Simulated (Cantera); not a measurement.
Source: NASA polynomial tables (part measured, part estimated), evaluated in Cantera. Values are per mole of reaction as written; species without (g) are pure solids or liquids, kept so even where they would boil at 1 bar.

F(g) + HF(g) + K(g) → KHF2

```csv
T (K),ΔH° (kJ),ΔS° (J/K),ΔG° (kJ),log10 K,condensed phases
300,-827.1,-388.7,-710.5,123.71,KHF2(s)
1198,___,___,___,___,KHF2(l)
1223,-782.9,-315.8,-396.7,16.94,KHF2(l)
1248,-782.1,-315.1,-388.8,16.27,KHF2(l)
1273,-781.3,-314.5,-380.9,15.63,KHF2(l)
1298,-780.5,-313.9,-373.1,15.01,KHF2(l)
1323,-779.7,-313.3,-365.3,14.42,KHF2(l)
1348,-779.0,-312.7,-357.4,13.85,KHF2(l)
1373,___,___,___,___,KHF2(l)
```

Problem. Some entries are withheld; supply them.

Solution. 
- 1198, ΔH° (kJ): -783.7
- 1198, ΔS° (J/K): -316.4
- 1198, ΔG° (kJ): -404.6
- 1198, log10 K: 17.64
- 1373, ΔH° (kJ): -778.2
- 1373, ΔS° (J/K): -312.1
- 1373, ΔG° (kJ): -349.6
- 1373, log10 K: 13.30
